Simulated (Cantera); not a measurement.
Charge: 1 mol CHF₃, held at 3375 K and 10.0 mbar.

These are equilibrium values from Cantera (NASA tables, ideal gas, pure condensed phases), not measurements of a reactor. Candidate condensed phases: C, C₆H₆, C₇H₈, C₈H₁₈; 95 gas species. Equilibrium is a limit: real reactors are often held back by kinetics, nucleation or transport.

Base state: F 0.572, HF 0.196, H 0.0753, C₃ 0.0493, CF 0.0470, C 0.0431, C₂ 0.0150, CF₂ 0.00136 (mole fractions); condensed: gas only.

### Question
What changes in the equilibrium state with this change: temperature from 3375 K to 1975 K?

### Answer
```csv
species,before,after
HF,0.196,0.640
CF₄,<1e-9,0.288
CF₂,0.00136,0.0485
F,0.572,0.0206
C₃,0.0493,1.49e-9
C,0.0431,1.76e-9
C₂,0.0150,<1e-9
H,0.0753,2.16e-6
CF,0.0470,8.42e-5
C₂H,0.000435,<1e-9
C₅,0.000317,<1e-9
C₄,0.000156,<1e-9
"C(graphite), mol",0,0.469
```
Gases not in the tables: C₂F₆ and larger saturated fluorocarbons.
